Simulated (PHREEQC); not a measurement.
PHREEQC input (Pitzer model, pitzer.dat):

```
SOLUTION 1
  temp 80
  units mol/kgw
  pH 7 charge
  S(6) 3.6
  Cl 1.1
  K 1.1
END
```

Output (species under 1e-12 mol/kgw left out):

```
Initial solution 1.

-----------------------------Solution composition------------------------------

	Elements           Molality       Moles

	Cl                1.100e+00   1.100e+00
	K                 1.100e+00   1.100e+00
	S(6)              3.600e+00   3.600e+00

----------------------------Description of solution----------------------------

                                       pH  =  -1.340      Charge balance
                                       pe  =   4.000
    Specific Conductance (µS/cm,  80°C)  = 1359509
                        Density (g/cm³)  =   1.17591
                               Volume (L)  =   1.22041
                        Activity of water  =   0.780
                 Ionic strength (mol/kgw)  =   4.905e+00
                       Mass of water (kg)  =   1.000e+00
                 Total alkalinity (eq/kg)  =  -7.200e+00
                       Temperature (°C)  =  80.00
                  Electrical balance (eq)  =  -5.504e-09
 Percent error, 100*(Cat-|An|)/(Cat+|An|)  =  -0.00
                               Iterations  =  21
                         Gamma iterations  =   6
                      Osmotic coefficient  =   1.45446
                         Density of water  =   0.97179
                                  Total H  = 1.182124e+02
                                  Total O  = 6.990622e+01

----------------------------Distribution of species----------------------------

                                                    MacInnes  MacInnes
                                MacInnes       Log       Log       Log    mole V
   Species          Molality    Activity  Molality  Activity     Gamma  cm³/mol

   H+              3.702e+00   2.187e+01     0.568     1.340     0.771      0.00
   H2O             5.551e+01   7.796e-01     1.744    -0.108     0.000     18.54
Cl            1.100e+00
   Cl-             1.100e+00   6.606e-01     0.041    -0.180    -0.221     20.05
K             1.100e+00
   K+              1.100e+00   7.190e-01     0.041    -0.143    -0.185     12.02
S(6)          3.600e+00
   HSO4-           3.498e+00   2.380e+00     0.544     0.377    -0.167     43.91
   SO4-2           1.023e-01   2.188e-04    -0.990    -3.660    -2.670     24.73

------------------------------Saturation indices-------------------------------

  Phase               SI** log IAP   log K(353 K,   1 atm)

  Arcanite         -2.46     -3.95   -1.49  K2SO4
  H2O(g)           -0.44     -0.11    0.33  H2O
  Misenite         -7.92    -18.73  -10.81  K8H6(SO4)7
  Sylvite          -1.59     -0.32    1.27  KCl

**For a gas, SI = log10(fugacity). Fugacity = pressure * phi / 1 atm.
  For ideal gases, phi = 1.
```

Precipitation was switched off in this run. In brines, pH and single-ion activities rest on the MacInnes convention. Constants without temperature data keep their 25 °C values here. Rows of some solids may be left out of the saturation table. The pe isn't typed and stays at its default of 4, so the indices of metals, sulfur and redox gases mean little. Solids whose constants lack an enthalpy keep their 25 °C log K in the table.
